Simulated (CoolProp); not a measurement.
A single-stage vapour-compression cycle with the fluid: evaporating at 194.15 K (dew point), condensing at 261.15 K (bubble point), superheat 2 K, subcooling 0 K, compressor efficiency 0.85, no pressure losses. The same conditions are run with several fluids, on thermodynamics alone (safety and materials aside).

Computed with CoolProp (reference Helmholtz-energy equation of state of each fluid (R143a: Lemmon and Jacobsen 2000; hydrogen chloride: Thol 2018; CHF3 (R23): Penoncello 2003; R22: Kamei 1995; R125: Lemmon 2005; propylene: Lemmon 2013)).

| fluid | cooling COP | pressure ratio | discharge temperature (K) | refrigerating effect (kJ/kg) | volumetric capacity (kJ/m³) |
|---|---|---|---|---|---|
| R143a | 1.81 | 24.9 | 308.8 | 159 | 140 |
| hydrogen chloride | 1.66 | 13.3 | 444.1 | 322 | 1050 |
| CHF3 (R23) | 1.64 | 14.8 | 339.4 | 147 | 793 |
| R22 | 1.85 | 29.6 | 359.8 | 184 | 110 |
| R125 | 1.73 | 27.1 | 291.1 | 106 | 131 |
| propylene | 1.87 | 21.5 | 326.2 | 326 | 158 |
